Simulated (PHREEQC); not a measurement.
Part of a PHREEQC output (ion-association model, wateq4f.dat) (species under 1e-09 mol/kgw left out):

```
Initial solution 1.

-----------------------------Solution composition------------------------------

	Elements           Molality       Moles

	Cl                1.383e-01   1.383e-01
	K                 2.300e-03   2.300e-03
	Mg                6.800e-02   6.800e-02
	Na                2.400e-01   2.400e-01
	S(6)              1.200e-01   1.200e-01

----------------------------Description of solution----------------------------

                                       pH  =   6.939      Charge balance
                                       pe  =   4.000
                        Activity of water  =   0.991
                 Ionic strength (mol/kgw)  =   4.021e-01
                       Mass of water (kg)  =   1.000e+00
                 Total alkalinity (eq/kg)  =  -1.803e-17
                       Temperature (°C)  =  20.00
                  Electrical balance (eq)  =   3.491e-13
 Percent error, 100*(Cat-|An|)/(Cat+|An|)  =   0.00
                               Iterations  =   8
                                  Total H  = 1.110124e+02
                                  Total O  = 5.598622e+01

----------------------------Distribution of species----------------------------

                                               Log       Log       Log    mole V
   Species          Molality    Activity  Molality  Activity     Gamma  cm³/mol

   H+              1.489e-07   1.151e-07    -6.827    -6.939    -0.112      0.00
   OH-             8.965e-08   5.846e-08    -7.047    -7.233    -0.186     (0)
   H2O             5.551e+01   9.912e-01     1.744    -0.004     0.000     18.05
Cl            1.383e-01
   Cl-             1.383e-01   9.145e-02    -0.859    -1.039    -0.180     (0)
K             2.300e-03
   K+              2.099e-03   1.388e-03    -2.678    -2.858    -0.180     (0)
   KSO4-           2.007e-04   1.417e-04    -3.697    -3.849    -0.151     (0)
Mg            6.800e-02
   Mg+2            3.574e-02   1.084e-02    -1.447    -1.965    -0.518     (0)
   MgSO4           3.226e-02   3.539e-02    -1.491    -1.451     0.040     (0)
   MgOH+           2.931e-07   2.141e-07    -6.533    -6.669    -0.136     (0)
Na            2.400e-01
   Na+             2.226e-01   1.594e-01    -0.652    -0.797    -0.145     (0)
   NaSO4-          1.740e-02   1.228e-02    -1.760    -1.911    -0.151     (0)
S(6)          1.200e-01
   SO4-2           7.014e-02   1.588e-02    -1.154    -1.799    -0.645     (0)
   MgSO4           3.226e-02   3.539e-02    -1.491    -1.451     0.040     (0)
   NaSO4-          1.740e-02   1.228e-02    -1.760    -1.911    -0.151     (0)
   KSO4-           2.007e-04   1.417e-04    -3.697    -3.849    -0.151     (0)
   HSO4-           2.339e-07   1.597e-07    -6.631    -6.797    -0.166     (0)

------------------------------Saturation indices-------------------------------

  Phase               SI** log IAP   log K(293 K,   1 atm)

  Brucite          -5.27     11.91   17.18  Mg(OH)2
  Epsomite         -1.62     -3.79   -2.18  MgSO4:7H2O
  H2(g)           -21.88    -25.01   -3.13  H2
  H2O(g)           -1.65     -0.00    1.64  H2O
  Halite           -3.41     -1.84    1.57  NaCl
  Mirabilite       -2.08     -3.43   -1.35  Na2SO4:10H2O
  O2(g)           -41.16    -44.02   -2.85  O2
  Thenardite       -3.22     -3.39   -0.17  Na2SO4

**For a gas, SI = log10(fugacity). Fugacity = pressure * phi / 1 atm.
  For ideal gases, phi = 1.
```

Q: What share of the K does its main species hold, and what mean charge does dissolved K carry?

A: K+ holds 91 % of the K; over all its species the charge per K is 0.83.

Precipitation was switched off in this run. Rows of some solids may be left out of the saturation table. The pe isn't typed and stays at its default of 4, so the indices of metals, sulfur and redox gases mean little.
